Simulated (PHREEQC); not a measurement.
PHREEQC input (ion-association model, phreeqc.dat):

```
SOLUTION 1
  temp 25
  units mmol/kgw
  pH 4.08
  pe 9.1
  Na 34.6
  K 7.31
  Ca 2.45
  Mg 21.5
  Cl 35.1
  S(6) 31.5
  Al 4.54
END
```

Output (species under 1e-08 mol/kgw left out):

```
Initial solution 1.

-----------------------------Solution composition------------------------------

	Elements           Molality       Moles

	Al                4.540e-03   4.540e-03
	Ca                2.450e-03   2.450e-03
	Cl                3.510e-02   3.510e-02
	K                 7.310e-03   7.310e-03
	Mg                2.150e-02   2.150e-02
	Na                3.460e-02   3.460e-02
	S(6)              3.150e-02   3.150e-02

----------------------------Description of solution----------------------------

                                       pH  =   4.080
                                       pe  =   9.100
    Specific Conductance (µS/cm,  25°C)  = 7206
                        Density (g/cm³)  =   1.00245
                               Volume (L)  =   1.00364
                        Activity of water  =   0.998
                 Ionic strength (mol/kgw)  =   1.091e-01
                       Mass of water (kg)  =   1.000e+00
                 Total alkalinity (eq/kg)  =  -1.240e-04
                       Temperature (°C)  =  25.00
                  Electrical balance (eq)  =   5.454e-03
 Percent error, 100*(Cat-|An|)/(Cat+|An|)  =   3.67
                               Iterations  =   8
                                  Total H  = 1.110126e+02
                                  Total O  = 5.563226e+01

----------------------------Distribution of species----------------------------

                                               Log       Log       Log    mole V
   Species          Molality    Activity  Molality  Activity     Gamma  cm³/mol

   H+              1.012e-04   8.318e-05    -3.995    -4.080    -0.085      0.00
   H2O             5.551e+01   9.979e-01     1.744    -0.001     0.000     18.07
Al            4.540e-03
   AlSO4+          3.155e-03   2.431e-03    -2.501    -2.614    -0.113     (0)
   Al+3            7.221e-04   1.234e-04    -3.141    -3.909    -0.767    -41.07
   Al(SO4)2-       6.215e-04   4.789e-04    -3.207    -3.320    -0.113     (0)
   AlOH+2          3.914e-05   1.471e-05    -4.407    -4.832    -0.425    -27.09
   Al(OH)2+        1.767e-06   1.383e-06    -5.753    -5.859    -0.106     (0)
   AlHSO4+2        4.937e-08   1.793e-08    -7.307    -7.746    -0.440     (0)
Ca            2.450e-03
   Ca+2            1.735e-03   6.614e-04    -2.761    -3.180    -0.419    -17.41
   CaSO4           7.144e-04   7.325e-04    -3.146    -3.135     0.011      7.50
   CaHSO4+         5.159e-07   4.005e-07    -6.287    -6.397    -0.110     (0)
Cl            3.510e-02
   Cl-             3.510e-02   2.669e-02    -1.455    -1.574    -0.119     18.35
K             7.310e-03
   K+              7.013e-03   5.314e-03    -2.154    -2.275    -0.120      9.25
   KSO4-           2.970e-04   2.326e-04    -3.527    -3.633    -0.106     34.39
Mg            2.150e-02
   Mg+2            1.372e-02   5.461e-03    -1.863    -2.263    -0.400    -21.11
   MgSO4           7.776e-03   7.974e-03    -2.109    -2.098     0.011      5.84
Na            3.460e-02
   Na+             3.356e-02   2.618e-02    -1.474    -1.582    -0.108     -1.07
   NaSO4-          1.044e-03   8.172e-04    -2.981    -3.088    -0.106     16.44
S(6)          3.150e-02
   SO4-2           1.721e-02   6.229e-03    -1.764    -2.206    -0.441     15.64
   MgSO4           7.776e-03   7.974e-03    -2.109    -2.098     0.011      5.84
   AlSO4+          3.155e-03   2.431e-03    -2.501    -2.614    -0.113     (0)
   NaSO4-          1.044e-03   8.172e-04    -2.981    -3.088    -0.106     16.44
   CaSO4           7.144e-04   7.325e-04    -3.146    -3.135     0.011      7.50
   Al(SO4)2-       6.215e-04   4.789e-04    -3.207    -3.320    -0.113     (0)
   KSO4-           2.970e-04   2.326e-04    -3.527    -3.633    -0.106     34.39
   HSO4-           6.488e-05   5.037e-05    -4.188    -4.298    -0.110     40.55
   CaHSO4+         5.159e-07   4.005e-07    -6.287    -6.397    -0.110     (0)
   AlHSO4+2        4.937e-08   1.793e-08    -7.307    -7.746    -0.440     (0)

------------------------------Saturation indices-------------------------------

  Phase               SI** log IAP   log K(298 K,   1 atm)

  Al(OH)3(a)       -2.47      8.33   10.80  Al(OH)3
  Alunite           7.46      6.06   -1.40  KAl3(SO4)2(OH)6
  Gibbsite          0.22      8.33    8.11  Al(OH)3
  Gypsum           -0.81     -5.39   -4.58  CaSO4:2H2O
  H2(g)           -26.41    -29.51   -3.10  H2
  H2O(g)           -1.50     -0.00    1.50  H2O
  Halite           -4.73     -3.16    1.57  NaCl
  O2(g)           -30.47    -33.36   -2.89  O2
  Sylvite          -4.75     -3.85    0.90  KCl

**For a gas, SI = log10(fugacity). Fugacity = pressure * phi / 1 atm.
  For ideal gases, phi = 1.
```

Precipitation was switched off in this run. The solution is supersaturated, for example in Gibbsite (slow to form), so a real one may precipitate; this is no full list. Rows of some solids may be left out of the saturation table. The printed conductance leaves out ions that have no diffusion coefficient in the database.
